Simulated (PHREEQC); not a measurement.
**Acid mine or pickling water (model solution)**

A made-up water analysis in mg/L, 5 °C, pH 2.12, pe 10.1: Na 1050; K 10; Ca 136; Mg 67.1; Cl 620; S(6) as SO4 2700; Ba 1.9; Al 29.3; Zn 41.2; Cu(2) 1.93; B 3.04.

Cl is adjusted to close the charge balance.
Valence states are taken as typed.

Equilibrium calculation in PHREEQC: ion-association model, wateq4f.dat.

Precipitation was switched off in this run.

**Question.** Predict the ionic strength.

**Answer.** ionic strength 0.0881 mol/kgw.

**Question.** In which forms is Zn present?

**Answer.** Zn+2 57 %, ZnSO4 35 %, Zn(SO4)2-2 6.5 %, ZnCl+ 0.5 % of the Zn.

Examples of supersaturated solids here: Barite. Others may be too. Complexes and solids missing from the database can't appear. Away from 25 °C the constants follow the database's enthalpies or fits; those with neither stay at their 25 °C values.
